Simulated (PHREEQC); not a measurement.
Part of a PHREEQC output (ion-association model, wateq4f.dat) (species under 1e-09 mol/kgw left out):

```
Initial solution 1.

-----------------------------Solution composition------------------------------

	Elements           Molality       Moles

	B                 1.700e-04   1.700e-04
	Cl                4.400e-03   4.400e-03
	Mn(2)             2.200e-03   2.200e-03

----------------------------Description of solution----------------------------

                                       pH  =   6.412      Charge balance
                                       pe  =   4.000
                        Activity of water  =   1.000
                 Ionic strength (mol/kgw)  =   6.544e-03
                       Mass of water (kg)  =   1.000e+00
                 Total alkalinity (eq/kg)  =   9.301e-17
                       Temperature (°C)  =  25.00
                  Electrical balance (eq)  =   4.863e-15
 Percent error, 100*(Cat-|An|)/(Cat+|An|)  =   0.00
                               Iterations  =   4
                                  Total H  = 1.110129e+02
                                  Total O  = 5.550673e+01

----------------------------Distribution of species----------------------------

                                               Log       Log       Log    mole V
   Species          Molality    Activity  Molality  Activity     Gamma  cm³/mol

   H+              4.177e-07   3.869e-07    -6.379    -6.412    -0.033      0.00
   OH-             2.822e-08   2.587e-08    -7.549    -7.587    -0.038     (0)
   H2O             5.551e+01   9.999e-01     1.744    -0.000     0.000     18.07
B             1.700e-04
   H3BO3           1.697e-04   1.700e-04    -3.770    -3.770     0.001     (0)
   H2BO3-          2.764e-07   2.528e-07    -6.558    -6.597    -0.039     (0)
Cl            4.400e-03
   Cl-             4.372e-03   4.009e-03    -2.359    -2.397    -0.038     (0)
   MnCl+           2.780e-05   2.556e-05    -4.556    -4.592    -0.036     (0)
   MnCl2           4.466e-08   4.473e-08    -7.350    -7.349     0.001     (0)
Mn(2)         2.200e-03
   Mn+2            2.172e-03   1.565e-03    -2.663    -2.805    -0.142     (0)
   MnCl+           2.780e-05   2.556e-05    -4.556    -4.592    -0.036     (0)
   MnOH+           1.131e-07   1.040e-07    -6.947    -6.983    -0.036     (0)
   MnCl2           4.466e-08   4.473e-08    -7.350    -7.349     0.001     (0)

------------------------------Saturation indices-------------------------------

  Phase               SI** log IAP   log K(298 K,   1 atm)

  Birnessite      -12.76     30.84   43.60  MnO2
  H2(g)           -20.82    -23.97   -3.15  H2
  H2O(g)           -1.51     -0.00    1.51  H2O
  Hausmannite     -10.15     50.88   61.03  Mn3O4
  Manganite        -4.91     20.43   25.34  MnOOH
  MnCl2:4H2O      -10.31     -7.60    2.71  MnCl2:4H2O
  Nsutite         -11.72     30.84   42.56  MnO2
  O2(g)           -41.54    -44.43   -2.89  O2
  Pyrochroite      -5.18     10.02   15.20  Mn(OH)2
  Pyrolusite      -10.54     30.84   41.38  MnO2

**For a gas, SI = log10(fugacity). Fugacity = pressure * phi / 1 atm.
  For ideal gases, phi = 1.
```

Question: What share of the Mn does its main species hold, and what mean charge does dissolved Mn carry?

Answer: Mn+2 holds 99 % of the Mn; over all its species the charge per Mn is 1.99.

This is a speciation only: nothing precipitates in the calculation. Rows of some solids may be left out of the saturation table. The pe isn't typed and stays at its default of 4, so the indices of metals, sulfur and redox gases mean little.
